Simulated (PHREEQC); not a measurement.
PHREEQC input (ion-association model, phreeqc.dat):

```
SOLUTION 1
  temp 25
  units mmol/kgw
  pH 7 charge
  S(6) 42.6
  Zn 1.6
  Cl 0.061
  K 0.061
  Fe(2) 41
END
```

Output:

```
Initial solution 1.

-----------------------------Solution composition------------------------------

	Elements           Molality       Moles

	Cl                6.100e-05   6.100e-05
	Fe(2)             4.100e-02   4.100e-02
	K                 6.100e-05   6.100e-05
	S(6)              4.260e-02   4.260e-02
	Zn                1.600e-03   1.600e-03

----------------------------Description of solution----------------------------

                                       pH  =   5.878      Charge balance
                                       pe  =   4.000
    Specific Conductance (µS/cm,  25°C)  = 4763
                        Density (g/cm³)  =   1.00335
                               Volume (L)  =   1.00313
                        Activity of water  =   0.999
                 Ionic strength (mol/kgw)  =   1.026e-01
                       Mass of water (kg)  =   1.000e+00
                 Total alkalinity (eq/kg)  =   1.723e-17
                       Temperature (°C)  =  25.00
                  Electrical balance (eq)  =   3.262e-15
 Percent error, 100*(Cat-|An|)/(Cat+|An|)  =   0.00
                               Iterations  =   8
                                  Total H  = 1.110124e+02
                                  Total O  = 5.567662e+01

----------------------------Distribution of species----------------------------

                                               Log       Log       Log    mole V
   Species          Molality    Activity  Molality  Activity     Gamma  cm³/mol

   H+              1.607e-06   1.324e-06    -5.794    -5.878    -0.084      0.00
   OH-             1.005e-08   7.634e-09    -7.998    -8.117    -0.119     -3.72
   H2O             5.551e+01   9.988e-01     1.744    -0.001     0.000     18.07
Cl            6.100e-05
   Cl-             6.015e-05   4.600e-05    -4.221    -4.337    -0.116     18.34
   FeCl+           8.039e-07   6.269e-07    -6.095    -6.203    -0.108     (0)
   ZnCl+           4.873e-08   3.739e-08    -7.312    -7.427    -0.115    -14.08
   ZnOHCl          3.388e-10   3.469e-10    -9.470    -9.460     0.010     (0)
   ZnCl2           1.759e-12   1.801e-12   -11.755   -11.745     0.010    102.03
   ZnCl3-          1.211e-16   9.294e-17   -15.917   -16.032    -0.115     16.46
   ZnCl4-2         5.744e-21   2.143e-21   -20.241   -20.669    -0.428    146.58
Fe(2)         4.100e-02
   Fe+2            2.484e-02   9.873e-03    -1.605    -2.006    -0.401    -21.45
   FeSO4           1.616e-02   1.655e-02    -1.792    -1.781     0.010     18.97
   FeOH+           3.013e-06   2.355e-06    -5.521    -5.628    -0.107     (0)
   FeCl+           8.039e-07   6.269e-07    -6.095    -6.203    -0.108     (0)
   FeHSO4+         1.847e-07   1.441e-07    -6.733    -6.841    -0.108     (0)
   Fe(OH)2         1.476e-11   1.511e-11   -10.831   -10.821     0.010     (0)
   Fe(OH)3-        5.419e-16   4.235e-16   -15.266   -15.373    -0.107     (0)
H(0)          2.426e-23
   H2              1.213e-23   1.242e-23   -22.916   -22.906     0.010     28.61
K             6.100e-05
   K+              5.732e-05   4.370e-05    -4.242    -4.360    -0.118      9.24
   KSO4-           3.678e-06   2.894e-06    -5.434    -5.539    -0.104     34.38
O(0)          0.000e+00
   O2              0.000e+00   0.000e+00   -46.579   -46.569     0.010     30.40
S(6)          4.260e-02
   SO4-2           2.551e-02   9.425e-03    -1.593    -2.026    -0.432     15.60
   FeSO4           1.616e-02   1.655e-02    -1.792    -1.781     0.010     18.97
   ZnSO4           6.517e-04   6.673e-04    -3.186    -3.176     0.010     21.71
   Zn(SO4)2-2      1.383e-04   5.112e-05    -3.859    -4.291    -0.432    -11.29
   KSO4-           3.678e-06   2.894e-06    -5.434    -5.539    -0.104     34.38
   HSO4-           1.556e-06   1.214e-06    -5.808    -5.916    -0.108     40.54
   FeHSO4+         1.847e-07   1.441e-07    -6.733    -6.841    -0.108     (0)
Zn            1.600e-03
   Zn+2            8.096e-04   3.020e-04    -3.092    -3.520    -0.428    -24.67
   ZnSO4           6.517e-04   6.673e-04    -3.186    -3.176     0.010     21.71
   Zn(SO4)2-2      1.383e-04   5.112e-05    -3.859    -4.291    -0.432    -11.29
   ZnOH+           3.203e-07   2.498e-07    -6.494    -6.602    -0.108     (0)
   ZnCl+           4.873e-08   3.739e-08    -7.312    -7.427    -0.115    -14.08
   Zn(OH)2         2.112e-09   2.163e-09    -8.675    -8.665     0.010     (0)
   ZnOHCl          3.388e-10   3.469e-10    -9.470    -9.460     0.010     (0)
   ZnCl2           1.759e-12   1.801e-12   -11.755   -11.745     0.010    102.03
   Zn(OH)3-        6.615e-15   5.158e-15   -14.179   -14.288    -0.108     (0)
   ZnCl3-          1.211e-16   9.294e-17   -15.917   -16.032    -0.115     16.46
   ZnCl4-2         5.744e-21   2.143e-21   -20.241   -20.669    -0.428    146.58
   Zn(OH)4-2       1.668e-21   6.165e-22   -20.778   -21.210    -0.432     (0)

------------------------------Saturation indices-------------------------------

  Phase               SI** log IAP   log K(298 K,   1 atm)

  H2(g)           -19.80    -22.91   -3.10  H2
  H2O(g)           -1.50     -0.00    1.50  H2O
  Melanterite      -1.83     -4.03   -2.21  FeSO4:7H2O
  O2(g)           -43.68    -46.57   -2.89  O2
  Sylvite          -9.60     -8.70    0.90  KCl
  Zn(OH)2(e)       -3.27      8.23   11.50  Zn(OH)2

**For a gas, SI = log10(fugacity). Fugacity = pressure * phi / 1 atm.
  For ideal gases, phi = 1.
```

No solid was allowed to form. Complexes and solids missing from the database can't appear. Rows of some solids may be left out of the saturation table. The pe isn't typed and stays at its default of 4, so the indices of metals, sulfur and redox gases mean little.
